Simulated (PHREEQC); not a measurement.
Part of a PHREEQC output (ion-association model, phreeqc.dat) (species under 1e-09 mol/kgw left out):

```
Initial solution 1.

-----------------------------Solution composition------------------------------

	Elements           Molality       Moles

	B                 2.120e-04   2.120e-04
	C(4)              4.800e-02   4.800e-02
	Cl                1.400e-02   1.400e-02
	K                 6.200e-02   6.200e-02
	Na                1.060e-04   1.060e-04

----------------------------Description of solution----------------------------

                                       pH  =   8.191      Charge balance
                                       pe  =   4.000
    Specific Conductance (µS/cm,  25°C)  = 6692
                        Density (g/cm³)  =   1.00086
                               Volume (L)  =   1.00499
                        Activity of water  =   0.998
                 Ionic strength (mol/kgw)  =   6.273e-02
                       Mass of water (kg)  =   1.000e+00
                 Total alkalinity (eq/kg)  =   4.811e-02
                       Total CO2 (mol/kg)  =   4.800e-02
                       Temperature (°C)  =  25.00
                  Electrical balance (eq)  =  -1.950e-12
 Percent error, 100*(Cat-|An|)/(Cat+|An|)  =  -0.00
                               Iterations  =   6
                                  Total H  = 1.110599e+02
                                  Total O  = 5.565031e+01

----------------------------Distribution of species----------------------------

                                               Log       Log       Log    mole V
   Species          Molality    Activity  Molality  Activity     Gamma  cm³/mol

   OH-             1.971e-06   1.569e-06    -5.705    -5.804    -0.099     -3.83
   H+              7.624e-09   6.439e-09    -8.118    -8.191    -0.073      0.00
   H2O             5.551e+01   9.979e-01     1.744    -0.001     0.000     18.07
B             2.120e-04
   H3BO3           1.906e-04   1.934e-04    -3.720    -3.714     0.006     39.23
   H2BO3-          2.139e-05   1.728e-05    -4.670    -4.762    -0.093     (0)
C(4)          4.800e-02
   HCO3-           4.682e-02   3.820e-02    -1.330    -1.418    -0.088     25.03
   CO3-2           6.283e-04   2.782e-04    -3.202    -3.556    -0.354     -4.42
   CO2             5.462e-04   5.541e-04    -3.263    -3.256     0.006     34.43
   NaHCO3          1.782e-06   1.808e-06    -5.749    -5.743     0.006      1.80
   NaCO3-          5.397e-07   4.361e-07    -6.268    -6.360    -0.093     -0.53
   (CO2)2          5.555e-09   5.636e-09    -8.255    -8.249     0.006     68.87
Cl            1.400e-02
   Cl-             1.400e-02   1.119e-02    -1.854    -1.951    -0.097     18.28
K             6.200e-02
   K+              6.200e-02   4.945e-02    -1.208    -1.306    -0.098      9.19
Na            1.060e-04
   Na+             1.037e-04   8.418e-05    -3.984    -4.075    -0.090     -1.18
   NaHCO3          1.782e-06   1.808e-06    -5.749    -5.743     0.006      1.80
   NaCO3-          5.397e-07   4.361e-07    -6.268    -6.360    -0.093     -0.53

------------------------------Saturation indices-------------------------------

  Phase               SI** log IAP   log K(298 K,   1 atm)

  CO2(g)           -1.79     -3.26   -1.47  CO2
  H2(g)           -24.43    -27.53   -3.10  H2
  H2O(g)           -1.50     -0.00    1.50  H2O
  Halite           -7.60     -6.03    1.57  NaCl
  O2(g)           -34.42    -37.32   -2.89  O2
  Sylvite          -4.16     -3.26    0.90  KCl

**For a gas, SI = log10(fugacity). Fugacity = pressure * phi / 1 atm.
  For ideal gases, phi = 1.
```

What share of the B does its main species hold, and what mean charge does dissolved B carry?

H3BO3 holds 90 % of the B; over all its species the charge per B is -0.10.

This is a speciation only: nothing precipitates in the calculation. Rows of some solids may be left out of the saturation table. The pe isn't typed and stays at its default of 4, so the indices of metals, sulfur and redox gases mean little.
